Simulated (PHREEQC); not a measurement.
Make-up at 25 °C: 1.1e-05 mol/kgw HF, 0.0026 mol/kgw (NH4)2SiF6 and 0.00011 mol/kgw H3AsO4. Closed to the air; pH follows from the charge balance.

Model: ion-association model, wateq4f.dat, run in PHREEQC.

**Question.** Give the saturation index SI = log(IAP/K) of SiO2(a) (SiO2), Quartz (SiO2), Chalcedony (SiO2), before anything precipitates. Which could form?

**Answer.** SiO2(a) -0.58; Quartz +0.69; Chalcedony +0.26. Supersaturated: Quartz, Chalcedony. (pH 3.19.)

SiF6-2 is the database's only silicon fluoride.

A positive SI says that a solid can form, not how fast.
